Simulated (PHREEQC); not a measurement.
Part of a PHREEQC output (ion-association model, wateq4f.dat) (species under 1e-09 mol/kgw left out):

```
Initial solution 1.

-----------------------------Solution composition------------------------------

	Elements           Molality       Moles

	Al                1.540e-02   1.540e-02
	Cl                1.700e-03   1.700e-03
	Mn(2)             1.800e-01   1.800e-01
	S(6)              2.031e-01   2.031e-01

----------------------------Description of solution----------------------------

                                       pH  =   3.406      Charge balance
                                       pe  =   4.000
                        Activity of water  =   0.995
                 Ionic strength (mol/kgw)  =   3.873e-01
                       Mass of water (kg)  =   1.000e+00
                 Total alkalinity (eq/kg)  =  -1.700e-03
                       Temperature (°C)  =  25.00
                  Electrical balance (eq)  =  -6.023e-15
 Percent error, 100*(Cat-|An|)/(Cat+|An|)  =  -0.00
                               Iterations  =  14
                                  Total H  = 1.110142e+02
                                  Total O  = 5.631863e+01

----------------------------Distribution of species----------------------------

                                               Log       Log       Log    mole V
   Species          Molality    Activity  Molality  Activity     Gamma  cm³/mol

   H+              5.083e-04   3.930e-04    -3.294    -3.406    -0.112      0.00
   H2O             5.551e+01   9.950e-01     1.744    -0.002     0.000     18.07
Al            1.540e-02
   AlSO4+          8.642e-03   5.906e-03    -2.063    -2.229    -0.165     (0)
   Al(SO4)2-       5.866e-03   4.009e-03    -2.232    -2.397    -0.165     (0)
   Al+3            8.820e-04   8.702e-05    -3.055    -4.060    -1.006     (0)
   AlOH+2          8.783e-06   2.189e-06    -5.056    -5.660    -0.603     (0)
   AlHSO4+2        7.227e-07   2.058e-07    -6.141    -6.687    -0.546     (0)
   Al(OH)2+        6.148e-08   4.344e-08    -7.211    -7.362    -0.151     (0)
Cl            1.700e-03
   Cl-             1.550e-03   1.026e-03    -2.810    -2.989    -0.179     (0)
   MnCl+           1.497e-04   1.043e-04    -3.825    -3.982    -0.157     (0)
   MnCl2           4.273e-08   4.671e-08    -7.369    -7.331     0.039     (0)
Mn(2)         1.800e-01
   Mn+2            9.274e-02   2.495e-02    -1.033    -1.603    -0.570     (0)
   MnSO4           8.711e-02   9.523e-02    -1.060    -1.021     0.039     (0)
   MnCl+           1.497e-04   1.043e-04    -3.825    -3.982    -0.157     (0)
   MnCl2           4.273e-08   4.671e-08    -7.369    -7.331     0.039     (0)
   MnOH+           2.331e-09   1.624e-09    -8.632    -8.789    -0.157     (0)
S(6)          2.031e-01
   SO4-2           9.442e-02   2.146e-02    -1.025    -1.668    -0.643     (0)
   MnSO4           8.711e-02   9.523e-02    -1.060    -1.021     0.039     (0)
   AlSO4+          8.642e-03   5.906e-03    -2.063    -2.229    -0.165     (0)
   Al(SO4)2-       5.866e-03   4.009e-03    -2.232    -2.397    -0.165     (0)
   HSO4-           1.200e-03   8.200e-04    -2.921    -3.086    -0.165     (0)
   AlHSO4+2        7.227e-07   2.058e-07    -6.141    -6.687    -0.546     (0)

------------------------------Saturation indices-------------------------------

  Phase               SI** log IAP   log K(298 K,   1 atm)

  Al(OH)3(a)       -4.65      6.15   10.80  Al(OH)3
  Basaluminite     -6.57     16.13   22.70  Al4(OH)10SO4
  Birnessite      -23.59     20.02   43.60  MnO2
  Boehmite         -2.43      6.15    8.58  AlOOH
  Diaspore         -0.73      6.15    6.88  AlOOH
  Gibbsite         -1.96      6.15    8.11  Al(OH)3
  H2(g)           -14.81    -17.96   -3.15  H2
  H2O(g)           -1.51     -0.00    1.51  H2O
  Hausmannite     -30.60     30.43   61.03  Mn3O4
  Jurbanite         0.90     -2.33   -3.23  AlOHSO4
  Manganite       -12.73     12.61   25.34  MnOOH
  MnCl2:4H2O      -10.30     -7.59    2.71  MnCl2:4H2O
  MnSO4            -5.94     -3.27    2.67  MnSO4
  Nsutite         -22.55     20.02   42.56  MnO2
  O2(g)           -53.57    -56.46   -2.89  O2
  Pyrochroite     -10.00      5.20   15.20  Mn(OH)2
  Pyrolusite      -21.36     20.02   41.38  MnO2

**For a gas, SI = log10(fugacity). Fugacity = pressure * phi / 1 atm.
  For ideal gases, phi = 1.
```

Task: What share of the Al does its main species hold, and what mean charge does dissolved Al carry?

Result: AlSO4+ holds 56 % of the Al; over all its species the charge per Al is 0.35.

No solid was allowed to form. Rows of some solids may be left out of the saturation table. The pe isn't typed and stays at its default of 4, so the indices of metals, sulfur and redox gases mean little.
